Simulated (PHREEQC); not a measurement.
PHREEQC input (ion-association model, phreeqc.dat):

```
SOLUTION 1
  temp 25
  units mol/kgw
  pH 7 charge
  P 0.009
  Na 0.0142
  B 0.0104
  Cl 1.2e-05
  K 1.2e-05
END
```

Output (species under 1e-10 mol/kgw left out):

```
Initial solution 1.

-----------------------------Solution composition------------------------------

	Elements           Molality       Moles

	B                 1.040e-02   1.040e-02
	Cl                1.200e-05   1.200e-05
	K                 1.200e-05   1.200e-05
	Na                1.420e-02   1.420e-02
	P                 9.000e-03   9.000e-03

----------------------------Description of solution----------------------------

                                       pH  =   7.144      Charge balance
                                       pe  =   4.000
    Specific Conductance (µS/cm,  25°C)  = 1188
                        Density (g/cm³)  =   0.99832
                               Volume (L)  =   1.00352
                        Activity of water  =   0.999
                 Ionic strength (mol/kgw)  =   1.915e-02
                       Mass of water (kg)  =   1.000e+00
                 Total alkalinity (eq/kg)  =   5.200e-03
                       Temperature (°C)  =  25.00
                  Electrical balance (eq)  =   4.480e-17
 Percent error, 100*(Cat-|An|)/(Cat+|An|)  =   0.00
                               Iterations  =   7
                                  Total H  = 1.110564e+02
                                  Total O  = 5.557342e+01

----------------------------Distribution of species----------------------------

                                               Log       Log       Log    mole V
   Species          Molality    Activity  Molality  Activity     Gamma  cm³/mol

   OH-             1.622e-07   1.410e-07    -6.790    -6.851    -0.061     -3.99
   H+              8.054e-08   7.176e-08    -7.094    -7.144    -0.050      0.00
   H2O             5.551e+01   9.994e-01     1.744    -0.000     0.000     18.07
B             1.040e-02
   H3BO3           1.030e-02   1.035e-02    -1.987    -1.985     0.002     39.23
   H2BO3-          9.509e-05   8.300e-05    -4.022    -4.081    -0.059     (0)
Cl            1.200e-05
   Cl-             1.200e-05   1.045e-05    -4.921    -4.981    -0.060     18.17
K             1.200e-05
   K+              1.193e-05   1.038e-05    -4.923    -4.984    -0.061      9.10
   KHPO4-          6.819e-08   5.985e-08    -7.166    -7.223    -0.057     38.23
Na            1.420e-02
   Na+             1.412e-02   1.235e-02    -1.850    -1.908    -0.058     -1.33
   NaHPO4-         8.118e-05   7.125e-05    -4.091    -4.147    -0.057     34.86
P             9.000e-03
   HPO4-2          5.023e-03   2.958e-03    -2.299    -2.529    -0.230      7.11
   H2PO4-          3.895e-03   3.419e-03    -2.409    -2.466    -0.057     33.33
   NaHPO4-         8.118e-05   7.125e-05    -4.091    -4.147    -0.057     34.86
   KHPO4-          6.819e-08   5.985e-08    -7.166    -7.223    -0.057     38.23
   PO4-3           6.406e-08   1.858e-08    -7.193    -7.731    -0.538    -22.35
   H3PO4           3.596e-08   3.612e-08    -7.444    -7.442     0.002     47.41

------------------------------Saturation indices-------------------------------

  Phase               SI** log IAP   log K(298 K,   1 atm)

  H2(g)           -22.34    -25.44   -3.10  H2
  H2O(g)           -1.50     -0.00    1.50  H2O
  Halite           -8.46     -6.89    1.57  NaCl
  O2(g)           -38.61    -41.50   -2.89  O2
  Sylvite         -10.86     -9.96    0.90  KCl

**For a gas, SI = log10(fugacity). Fugacity = pressure * phi / 1 atm.
  For ideal gases, phi = 1.
```

No solid was allowed to form. Rows of some solids may be left out of the saturation table. The pe isn't typed and stays at its default of 4, so the indices of metals, sulfur and redox gases mean little.
